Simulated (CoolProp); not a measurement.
The fluid at 337.07 K and 11.2 MPa is throttled through a valve to 6.16 MPa with no heat exchange. The same conditions are run with several fluids, on thermodynamics alone (safety and materials aside).

Computed with CoolProp (reference Helmholtz-energy equation of state of each fluid (the fluoroketone C6F12O (FK-5-1-12): McLinden 2015; CH2F2 (R32): Tillner-Roth 1997; water: Wagner 2002; ammonia: Gao 2020; isopentane: Lemmon 2006)).

Rank the fluoroketone C6F12O (FK-5-1-12), CH2F2 (R32), water, ammonia, isopentane by temperature change (K), highest first.

isopentane (+1.5), the fluoroketone C6F12O (FK-5-1-12) (+1.1), water (+1.0), ammonia (-0.2), CH2F2 (R32) (-3.3)

```tsv
fluid	final density (kg/m³)
the fluoroketone C6F12O (FK-5-1-12)	1520
CH2F2 (R32)	814
water	983
ammonia	544
isopentane	583
```
